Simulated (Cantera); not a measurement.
**Adiabatic ignition**

An adiabatic, constant-pressure homogeneous reactor starts with C2H4 : O2 : N2 = 1 : 9.68 : 51.3 (molar parts), at 1325 K and 9.87 atm.

Model: GRI-Mech 3.0 (53 species, 325 reactions), integrated in Cantera. GRI-Mech 3.0 was tuned for natural gas; its chemistry of ethylene as a main component is partial and can be far from experiment.

```csv
t (s),T (K),x C2H4,x O2,x CO2,x HCN,x HO2,x OH
3.00e-6,1325,0.0161,0.156,<1e-12,<1e-12,3.18e-10,1.92e-11
1.55e-5,1325,0.0161,0.156,<1e-12,<1e-12,9.31e-9,1.81e-10
8.04e-5,1520,0.00409,0.135,0.00140,1.45e-9,0.000454,0.000354
0.000416,1909,<1e-12,0.108,0.0322,<1e-12,1.25e-6,0.000375
0.00215,1909,<1e-12,0.108,0.0322,<1e-12,1.18e-6,0.000347
0.0111,1909,<1e-12,0.108,0.0322,<1e-12,1.18e-6,0.000347
0.0577,1909,<1e-12,0.108,0.0322,<1e-12,1.18e-6,0.000347
0.299,1908,<1e-12,0.107,0.0322,<1e-12,1.17e-6,0.000346
1.55,1905,<1e-12,0.107,0.0322,<1e-12,1.15e-6,0.000340
8.00,1900,<1e-12,0.106,0.0322,<1e-12,1.11e-6,0.000329
```
x: mole fraction; the columns are a selection and need not sum to one.

* **time of steepest temperature rise**: 83.3 µs
* **temperature at 8.00 s**: 1900 K
* **equilibrium temperature**: 1899 K
* **x(C2H4) at 8.00 s**: <1e-12 (gas-phase equilibrium <1e-12)
* **x(O2) at 8.00 s**: 0.106 (gas-phase equilibrium 0.106)
* **x(CO2) at 8.00 s**: 0.0322 (gas-phase equilibrium 0.0322)
